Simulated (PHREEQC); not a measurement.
**Single salt, acid or base with nickel, zinc or cadmium bath: an equilibrium model**

Solution A (1.4 mmol/kgw SrCl2) is mixed with solution B (0.0023 mol/kgw CdSO4, 0.0031 mol/kgw NaCl and 5.7e-05 mol/kgw H2SO4) at 25 °C; shares are by mass of water, 1 kg in all. Oxygen alone is held at its pressure in air (log pO2 = -0.68). CO2 from the air is kept out. Only these solids could form: Celestite, Cd(OH)2, CdOHCl, Halite, Mirabilite.

Computed with PHREEQC (ion-association model, wateq4f.dat).

```json
[
 {"share of solution B": "0", "pH": "7.00", "Celestite (mol)": "0", "S in solution (mol/kgw)": "0", "Sr+2 (mol/kgw)": "0.00140", "SO4-2 (mol/kgw)": "0", "Cd+2 (mol/kgw)": "0", "CdSO4 (mol/kgw)": "0", "CdCl+ (mol/kgw)": "0"},
 {"share of solution B": "0.1", "pH": "4.98", "Celestite (mol)": "0", "S in solution (mol/kgw)": "0.000236", "Sr+2 (mol/kgw)": "0.00123", "SO4-2 (mol/kgw)": "0.000202", "Cd+2 (mol/kgw)": "0.000187", "CdSO4 (mol/kgw)": "6.02e-6", "CdCl+ (mol/kgw)": "3.69e-5"},
 {"share of solution B": "0.2", "pH": "4.69", "Celestite (mol)": "0", "S in solution (mol/kgw)": "0.000471", "Sr+2 (mol/kgw)": "0.00107", "SO4-2 (mol/kgw)": "0.000402", "Cd+2 (mol/kgw)": "0.000366", "CdSO4 (mol/kgw)": "2.27e-5", "CdCl+ (mol/kgw)": "7.10e-5"},
 {"share of solution B": "0.4", "pH": "4.39", "Celestite (mol)": "0.000138", "S in solution (mol/kgw)": "0.000805", "Sr+2 (mol/kgw)": "0.000657", "SO4-2 (mol/kgw)": "0.000682", "Cd+2 (mol/kgw)": "0.000711", "CdSO4 (mol/kgw)": "7.20e-5", "CdCl+ (mol/kgw)": "0.000135"},
 {"share of solution B": "0.5", "pH": "4.30", "Celestite (mol)": "0.000131", "S in solution (mol/kgw)": "0.00105", "Sr+2 (mol/kgw)": "0.000523", "SO4-2 (mol/kgw)": "0.000881", "Cd+2 (mol/kgw)": "0.000873", "CdSO4 (mol/kgw)": "0.000111", "CdCl+ (mol/kgw)": "0.000163"},
 {"share of solution B": "0.6", "pH": "4.23", "Celestite (mol)": "8.55e-5", "S in solution (mol/kgw)": "0.00133", "Sr+2 (mol/kgw)": "0.000429", "SO4-2 (mol/kgw)": "0.00111", "Cd+2 (mol/kgw)": "0.00103", "CdSO4 (mol/kgw)": "0.000159", "CdCl+ (mol/kgw)": "0.000190"},
 {"share of solution B": "0.8", "pH": "4.12", "Celestite (mol)": "0", "S in solution (mol/kgw)": "0.00189", "Sr+2 (mol/kgw)": "0.000246", "SO4-2 (mol/kgw)": "0.00155", "Cd+2 (mol/kgw)": "0.00132", "CdSO4 (mol/kgw)": "0.000270", "CdCl+ (mol/kgw)": "0.000238"},
 {"share of solution B": "0.9", "pH": "4.07", "Celestite (mol)": "0", "S in solution (mol/kgw)": "0.00212", "Sr+2 (mol/kgw)": "0.000121", "SO4-2 (mol/kgw)": "0.00173", "Cd+2 (mol/kgw)": "0.00147", "CdSO4 (mol/kgw)": "0.000328", "CdCl+ (mol/kgw)": "0.000262"},
 {"share of solution B": "1", "pH": "4.03", "Celestite (mol)": "0", "S in solution (mol/kgw)": "0.00236", "Sr+2 (mol/kgw)": "0", "SO4-2 (mol/kgw)": "0.00192", "Cd+2 (mol/kgw)": "0.00161", "CdSO4 (mol/kgw)": "0.000390", "CdCl+ (mol/kgw)": "0.000285"}
]
```

Celestite from share of solution B = 0.3 (pH 4.51), last present at share of solution B = 0.7.

Species that the database lacks are ignored.
